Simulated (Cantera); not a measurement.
An adiabatic, constant-pressure homogeneous reactor starts with C2H4 : O2 : N2 = 1 : 4.84 : 45.5 (molar parts), equivalence ratio 0.62, at 1498 K and 11300 Torr.

Detailed kinetics in Cantera: GRI-Mech 3.0 (53 species, 325 reactions). GRI-Mech 3.0 was tuned for natural gas; its chemistry of ethylene as a main component is partial and can be far from experiment. The pressure lies above the range GRI-Mech 3.0 was tuned for (to about 10 atm).

**Question.** Predict: time of steepest temperature rise; temperature at 1.00 s; equilibrium temperature; x(O2) at 1.00 s; x(NO2) at 1.00 s; x(H) at 1.00 s; x(NO) at 1.00 s.

**Answer.** 
- time of steepest temperature rise = 9.40 µs
- temperature at 1.00 s = 2173 K
- equilibrium temperature = 2173 K
- x(O2) at 1.00 s = 0.0332 (gas-phase equilibrium 0.0332)
- x(NO2) at 1.00 s = 1.02e-5 (gas-phase equilibrium 1.02e-5)
- x(H) at 1.00 s = 9.15e-6 (gas-phase equilibrium 9.15e-6)
- x(NO) at 1.00 s = 0.00502 (gas-phase equilibrium 0.00502)
